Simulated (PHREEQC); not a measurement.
Na2CO3 is added in steps, without added water, to 1 kg of water holding 0.0025 mol H2S, 0.007 mol NaCl and 0.00019 mol NaAsO2, at 20 °C. The system is closed to oxygen. CO2 from the air is kept out. Solids allowed: Arsenolite, Orpiment, Halite, Nahcolite, Natron. Others were left out.

Base run: PHREEQC, ion-association model, wateq4f.dat. Each further column changes one thing. The table gives pH.

```json
[
 {"Na2CO3 added (mol)": "0", "base": "5.86", "NaCl from 0.007 to 0.0014 mol/kgw": "5.88", "NaAsO2 from 0.00019 to 0.00038 mol/kgw": "[?]", "diluted 5-fold with water": "5.80", "no solid may form": "[?]"},
 {"Na2CO3 added (mol)": "0.001125", "base": "7.14", "NaCl from 0.007 to 0.0014 mol/kgw": "7.16", "NaAsO2 from 0.00019 to 0.00038 mol/kgw": "[?]", "diluted 5-fold with water": "10.24", "no solid may form": "7.14"},
 {"Na2CO3 added (mol)": "0.002475", "base": "9.40", "NaCl from 0.007 to 0.0014 mol/kgw": "9.44", "NaAsO2 from 0.00019 to 0.00038 mol/kgw": "[?]", "diluted 5-fold with water": "10.58", "no solid may form": "9.40"},
 {"Na2CO3 added (mol)": "0.0036", "base": "9.98", "NaCl from 0.007 to 0.0014 mol/kgw": "10.02", "NaAsO2 from 0.00019 to 0.00038 mol/kgw": "10.13", "diluted 5-fold with water": "10.70", "no solid may form": "9.98"},
 {"Na2CO3 added (mol)": "0.004725", "base": "10.19", "NaCl from 0.007 to 0.0014 mol/kgw": "10.23", "NaAsO2 from 0.00019 to 0.00038 mol/kgw": "[?]", "diluted 5-fold with water": "10.78", "no solid may form": "10.19"},
 {"Na2CO3 added (mol)": "0.006075", "base": "10.34", "NaCl from 0.007 to 0.0014 mol/kgw": "10.37", "NaAsO2 from 0.00019 to 0.00038 mol/kgw": "10.43", "diluted 5-fold with water": "10.85", "no solid may form": "10.34"},
 {"Na2CO3 added (mol)": "0.0072", "base": "10.43", "NaCl from 0.007 to 0.0014 mol/kgw": "10.46", "NaAsO2 from 0.00019 to 0.00038 mol/kgw": "[?]", "diluted 5-fold with water": "[?]", "no solid may form": "10.43"}
]
```

Task: What belongs in the gaps?

Result: 
- 0, NaAsO2 from 0.00019 to 0.00038 mol/kgw: 6.25
- 0, no solid may form: 5.41
- 0.001125, NaAsO2 from 0.00019 to 0.00038 mol/kgw: 7.34
- 0.002475, NaAsO2 from 0.00019 to 0.00038 mol/kgw: 9.77
- 0.004725, NaAsO2 from 0.00019 to 0.00038 mol/kgw: 10.30
- 0.0072, NaAsO2 from 0.00019 to 0.00038 mol/kgw: 10.50
- 0.0072, diluted 5-fold with water: 10.89

The polysulfide entries of wateq4f.dat were taken out for this run. In at least one series the solution becomes supersaturated in solids that the run did not let form, among them Orpiment.
